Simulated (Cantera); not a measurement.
Input (Python, Cantera) and output of one run.

```python
import numpy as np
import cantera as ct

gas_names = """
    N2O NO2
""".split()
cond_names = """
    B(b) B(L) BN(s)
""".split()


# ... load() reads the species with a 1 bar reference pressure and builds the phases ...
species = {s.name: s for s in load("nasa_gas.yaml", gas_names) + load("nasa_condensed.yaml", cond_names)}
# Each term lists the table entries of one substance; the one whose range holds T is used.
reactions = {
    '3 B + 2 N2O(g) = 3 BN + NO2(g)':
        [(-3, ['B(b)', 'B(L)']), (-2, ['N2O']), (3, ['BN(s)']), (1, ['NO2'])],
}


def pick(names, T):
    return next(species[n] for n in names if species[n].thermo.min_temp <= T <= species[n].thermo.max_temp)


results = []
for label, terms in reactions.items():
    print(label)
    print("     T/K   dH/kJ  dS/(J/K)   dG/kJ   log10 K")
    for T in [300, 1425, 1500, 1575, 1650, 1725, 1800, 1875, 1950, 2025, 2100, 2175]:
        used = [(nu, pick(names, T)) for nu, names in terms]
        dH = sum(nu * s.thermo.h(T) for nu, s in used) / 1e6
        dS = sum(nu * s.thermo.s(T) for nu, s in used) / 1e3
        dG = dH - T * dS / 1e3
        logK = -dG * 1e6 / (ct.gas_constant * T * np.log(10))
        results.append((label, T, dH, dS, dG, logK, [s.name for _, s in used]))
        print(f"{T:8g} {dH:8.1f} {dS:8.1f} {dG:8.1f} {logK:8.2f}")
```

Output:

```
3 B + 2 N2O(g) = 3 BN + NO2(g)
     T/K   dH/kJ  dS/(J/K)   dG/kJ   log10 K
     300   -881.8   -173.1   -829.9   144.49
    1425   -886.1   -182.8   -625.6    22.93
    1500   -886.0   -182.8   -611.9    21.31
    1575   -886.0   -182.7   -598.2    19.84
    1650   -886.0   -182.8   -584.4    18.50
    1725   -886.0   -182.8   -570.7    17.28
    1800   -886.1   -182.8   -557.0    16.16
    1875   -886.3   -182.9   -543.3    15.14
    1950   -886.5   -183.0   -529.6    14.19
    2025   -886.8   -183.2   -515.9    13.31
    2100   -887.1   -183.3   -502.1    12.49
    2175   -887.5   -183.5   -488.4    11.73
```

Standard-state values (1 bar) from the NASA 1993 polynomials, evaluated with Cantera. Condensed species are held in their standard states even where they would react or evaporate.
